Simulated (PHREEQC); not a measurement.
Part of a PHREEQC output (ion-association model, phreeqc.dat) (species under 1e-09 mol/kgw left out):

```
Initial solution 1.

-----------------------------Solution composition------------------------------

	Elements           Molality       Moles

	Cl                3.600e-03   3.600e-03
	Li                1.880e-04   1.880e-04
	S(6)              9.400e-05   9.400e-05

----------------------------Description of solution----------------------------

                                       pH  =   2.472      Charge balance
                                       pe  =   4.000
    Specific Conductance (µS/cm,  20°C)  = 1312
                        Density (g/cm³)  =   0.99828
                               Volume (L)  =   1.00187
                        Activity of water  =   1.000
                 Ionic strength (mol/kgw)  =   3.845e-03
                       Mass of water (kg)  =   1.000e+00
                 Total alkalinity (eq/kg)  =  -3.600e-03
                       Temperature (°C)  =  20.00
                  Electrical balance (eq)  =   3.448e-13
 Percent error, 100*(Cat-|An|)/(Cat+|An|)  =   0.00
                               Iterations  =   8
                                  Total H  = 1.110160e+02
                                  Total O  = 5.550659e+01

----------------------------Distribution of species----------------------------

                                               Log       Log       Log    mole V
   Species          Molality    Activity  Molality  Activity     Gamma  cm³/mol

   H+              3.582e-03   3.370e-03    -2.446    -2.472    -0.027      0.00
   H2O             5.551e+01   9.999e-01     1.744    -0.000     0.000     18.05
Cl            3.600e-03
   Cl-             3.600e-03   3.366e-03    -2.444    -2.473    -0.029     17.93
Li            1.880e-04
   Li+             1.880e-04   1.762e-04    -3.726    -3.754    -0.028     -1.24
   LiSO4-          4.779e-08   4.475e-08    -7.321    -7.349    -0.028     (0)
S(6)          9.400e-05
   SO4-2           7.564e-05   5.818e-05    -4.121    -4.235    -0.114     13.91
   HSO4-           1.831e-05   1.713e-05    -4.737    -4.766    -0.029     39.93
   LiSO4-          4.779e-08   4.475e-08    -7.321    -7.349    -0.028     (0)

------------------------------Saturation indices-------------------------------

  Phase               SI** log IAP   log K(293 K,   1 atm)

  H2(g)           -12.98    -16.07   -3.09  H2
  H2O(g)           -1.63     -0.00    1.63  H2O
  O2(g)           -59.02    -61.88   -2.85  O2

**For a gas, SI = log10(fugacity). Fugacity = pressure * phi / 1 atm.
  For ideal gases, phi = 1.
```

Q: What share of the S does its main species hold, and what mean charge does dissolved S carry?

A: SO4-2 holds 80 % of the S; over all its species the charge per S is -1.80.

This is a speciation only: nothing precipitates in the calculation. Rows of some solids may be left out of the saturation table. The pe isn't typed and stays at its default of 4, so the indices of metals, sulfur and redox gases mean little.
